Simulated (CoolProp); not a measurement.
A single-stage vapour-compression cycle with the fluid: evaporating at 266.15 K (dew point), condensing at 309.15 K (bubble point), superheat 8 K, subcooling 5 K, compressor efficiency 0.9, no pressure losses. The same conditions are run with several fluids, on thermodynamics alone (safety and materials aside).

Model: reference Helmholtz-energy equation of state of each fluid (n-butane: Bücker 2006; sulfur hexafluoride: Guder 2009; propane: Lemmon 2009; vinyl chloride: Thol 2022; R152A: Outcalt 1996; CF3OCH3 (HFE-143m): Akasaka 2012), in CoolProp.

| fluid | cooling COP | pressure ratio | discharge temperature (K) | refrigerating effect (kJ/kg) | volumetric capacity (kJ/m³) |
|---|---|---|---|---|---|
| n-butane | 4.88 | 4.30 | 317.6 | 314 | 649 |
| sulfur hexafluoride | 3.56 | 2.96 | 319.1 | 52.6 | 4200 |
| propane | 4.64 | 3.27 | 325.1 | 299 | 2410 |
| vinyl chloride | 4.92 | 4.06 | 349.0 | 299 | 1130 |
| R152A | 4.80 | 4.00 | 335.8 | 256 | 1610 |
| CF3OCH3 (HFE-143m) | 4.69 | 3.94 | 321.3 | 156 | 1460 |
